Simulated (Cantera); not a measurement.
## Reactions in the system H-Mg-O

Cantera with NASA thermochemical tables; ideal gases at 1 bar, condensed phases pure. Values are per mole of reaction as written; species without (g) are pure solids or liquids, kept so even where they would boil at 1 bar.

2 Mg(OH)2 → 2 MgO + 2 H2(g) + O2(g)

```json
[
 {"T (K)": "898", "ΔH° (kJ)": "634.9", "ΔS° (J/K)": "375.4", "ΔG° (kJ)": "297.8", "log10 K": "-17.32"},
 {"T (K)": "923", "ΔH° (kJ)": "634.2", "ΔS° (J/K)": "374.6", "ΔG° (kJ)": "288.4", "log10 K": "-16.32"},
 {"T (K)": "948", "ΔH° (kJ)": "633.4", "ΔS° (J/K)": "373.8", "ΔG° (kJ)": "279.1", "log10 K": "-15.38"},
 {"T (K)": "973", "ΔH° (kJ)": "632.6", "ΔS° (J/K)": "372.9", "ΔG° (kJ)": "269.7", "log10 K": "-14.48"},
 {"T (K)": "998", "ΔH° (kJ)": "631.8", "ΔS° (J/K)": "372.1", "ΔG° (kJ)": "260.4", "log10 K": "-13.63"}
]
```

2 Mg(OH)2 → 2 MgO + 2 OH(g) + H2(g)

```json
[
 {"T (K)": "898", "ΔH° (kJ)": "712.5", "ΔS° (J/K)": "405.5", "ΔG° (kJ)": "348.4", "log10 K": "-20.26"},
 {"T (K)": "923", "ΔH° (kJ)": "711.6", "ΔS° (J/K)": "404.5", "ΔG° (kJ)": "338.2", "log10 K": "-19.14"},
 {"T (K)": "948", "ΔH° (kJ)": "710.7", "ΔS° (J/K)": "403.6", "ΔG° (kJ)": "328.1", "log10 K": "-18.08"},
 {"T (K)": "973", "ΔH° (kJ)": "709.8", "ΔS° (J/K)": "402.7", "ΔG° (kJ)": "318.0", "log10 K": "-17.07"},
 {"T (K)": "998", "ΔH° (kJ)": "709.0", "ΔS° (J/K)": "401.8", "ΔG° (kJ)": "308.0", "log10 K": "-16.12"}
]
```
